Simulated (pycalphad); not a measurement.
**Phase fractions of Al-11.03Si-6.71C (at.%)**

CALPHAD calculation (pycalphad, COST 507 light-alloy database (1999)), 1 atm. The data set is of 1999 and partly superseded. Phase fractions are per mole of atoms.

| T (K) | LIQUID | AL4C3 | AL8SIC7 | AL4SIC4 | FCC_A1 | DIAMOND_A4 |
|---|---|---|---|---|---|---|
| 1850 | 0.852 | 0.148 | - | - | - | - |
| 1775 | 0.848 | 0.152 | - | - | - | - |
| 1700 | 0.847 | 0.072 | 0.081 | - | - | - |
| 1625 | 0.848 | - | 0.152 | - | - | - |
| 1550 | 0.847 | - | 0.153 | - | - | - |
| 1475 | 0.847 | - | 0.153 | - | - | - |
| 1400 | 0.847 | - | 0.153 | - | - | - |
| 1325 | 0.847 | - | 0.153 | - | - | - |
| 1250 | 0.847 | - | 0.153 | - | - | - |
| 1175 | 0.848 | - | 0.040 | 0.112 | - | - |
| 1100 | 0.849 | - | - | 0.151 | - | - |
| 1025 | 0.849 | - | - | 0.151 | - | - |
| 950 | 0.849 | - | - | 0.151 | - | - |
| 875 | 0.849 | - | - | 0.151 | - | - |
| 800 | - | - | - | 0.151 | 0.763 | 0.086 |
| 725 | - | - | - | 0.151 | 0.759 | 0.090 |
| 650 | - | - | 0.153 | - | 0.747 | 0.099 |
| 575 | - | - | 0.153 | - | 0.746 | 0.100 |
| 500 | - | - | 0.153 | - | 0.746 | 0.101 |

Database names, with the compositions (at.%) that they take in these runs: AL4C3: Al 56 C 43 Si 1; AL8SIC7: Al 50 C 44 Si 6; AL4SIC4: Al 44 C 44 Si 11. FCC_A1 is fcc; DIAMOND_A4 is diamond (Si).
